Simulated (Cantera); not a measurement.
What does this Cantera script print?

```python
import numpy as np
import cantera as ct

gas = ct.Solution("gri30.yaml")
gas.TPX = 1423, 420000, {'CH2O': 0.0049, 'O2': 0.0051, 'N2': 1}
reactor = ct.IdealGasConstPressureReactor(gas, energy="off", clone=False)
net = ct.ReactorNet([reactor])
net.rtol, net.atol = 1e-08, 1e-18
show = ['CH2O', 'O2', 'O', 'H2O2', 'HO2']
times = np.geomspace(2e-06, 40, 12)

steps = ct.SolutionArray(gas, extra=["t"])
rows = []
print(f"{'t/s':>10s}{'T/K':>9s}{'P/Pa':>11s}" + "".join(f"{s:>11s}" for s in show))
for t in times:
    while net.time < t:
        t_next = net.step()
        steps.append(gas.state, t=t_next)
    rows.append([np.interp(t, steps.t, y) for y in (steps.T, steps.P, *steps(*show).X.T)])
    print(f"{t:10.3e}{rows[-1][0]:9.1f}{rows[-1][1]:11.4g}" + "".join(f"{x:11.3e}" for x in rows[-1][2:]))
rate = np.gradient(steps.T, steps.t)
print("integrator steps:", len(steps.t))
if steps.T.max() > steps.T[0] + 200:
    print(f"time of steepest temperature rise: {steps.t[rate.argmax()]:.4e} s")
gas.TPX = 1423, 420000, {'CH2O': 0.0049, 'O2': 0.0051, 'N2': 1}
gas.equilibrate("TP")
print(f"equilibrium (TP): T = {gas.T:.1f} K  " + "  ".join(f"{s} {gas[s].X[0]:.3e}" for s in show))
```

Output:

```
       t/s      T/K       P/Pa       CH2O         O2          O       H2O2        HO2
 2.000e-06   1423.0    4.2e+05  4.851e-03  5.049e-03  2.383e-09  4.039e-09  1.816e-07
 9.221e-06   1423.0    4.2e+05  4.846e-03  5.048e-03  9.306e-09  7.630e-08  1.218e-06
 4.251e-05   1423.0    4.2e+05  4.700e-03  5.022e-03  1.082e-07  1.594e-06  1.648e-05
 1.960e-04   1423.0    4.2e+05  8.700e-10  3.111e-03  3.368e-04  2.004e-07  3.226e-06
 9.035e-04   1423.0    4.2e+05  2.742e-11  1.106e-03  8.089e-05  6.556e-08  1.061e-06
 4.166e-03   1423.0    4.2e+05  1.004e-12  4.305e-04  1.309e-05  1.663e-08  3.522e-07
 1.920e-02   1423.0    4.2e+05  1.093e-14  2.408e-04  1.864e-06  3.072e-09  9.871e-08
 8.854e-02   1423.0    4.2e+05  9.362e-17  2.023e-04  2.853e-07  5.316e-10  1.521e-08
 4.082e-01   1423.0    4.2e+05  1.538e-18  1.971e-04  4.564e-08  8.840e-11  1.463e-09
 1.882e+00   1423.0    4.2e+05 -3.171e-20  1.966e-04  1.176e-08  2.296e-11  2.452e-10
 8.676e+00   1423.0    4.2e+05  5.083e-20  1.966e-04  9.273e-09  1.811e-11  1.836e-10
 4.000e+01   1423.0    4.2e+05  5.044e-20  1.966e-04  9.272e-09  1.811e-11  1.835e-10
integrator steps: 2056
equilibrium (TP): T = 1423.0 K  CH2O 5.384e-20  O2 1.842e-04  O 8.974e-09  H2O2 1.753e-11  HO2 1.748e-10
```

Computed with Cantera and GRI-Mech 3.0 (53 species, 325 reactions).
